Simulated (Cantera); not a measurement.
An adiabatic, constant-pressure homogeneous reactor starts with C2H4 : O2 : N2 = 1 : 1.36 : 5.13 (molar parts), at 1475 K and 9.87 atm.

Detailed kinetics in Cantera: GRI-Mech 3.0 (53 species, 325 reactions). GRI-Mech 3.0 was tuned for natural gas; its chemistry of ethylene as a main component is partial and can be far from experiment.

One state of this run: T (K) = 2738; x C2H4 = <1e-12; x O2 = 5.49e-6; x O = 3.15e-5; x C2H2 = 1.64e-11; x C2H6 = <1e-12; x OH = 0.000922. x: mole fraction; the columns are a selection and need not sum to one.

Which value of t (s) does it belong to?
A. 7.63e-6
B. 2.00e-6
C. 0.343
D. 2.91e-5

C, 0.343
